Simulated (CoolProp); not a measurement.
The fluid at 298.15 K and 0.041 MPa (gas) is heated at constant pressure to 412.3 K. The same conditions are run with several fluids, on thermodynamics alone (safety and materials aside).

Values from CoolProp's reference Helmholtz-energy equation of state of each fluid (R245fa: Akasaka 2015; CH3F (R41): Lemmon 2006; diethyl ether: Thol 2014; R11: Jacobsen 1992; ethane: Bücker 2006).

```tsv
fluid	heat (kJ/kg)	final density (kg/m³)
R245fa	110	1.61
CH3F (R41)	138	0.408
diethyl ether	209	0.892
R11	70.5	1.65
ethane	227	0.360
```
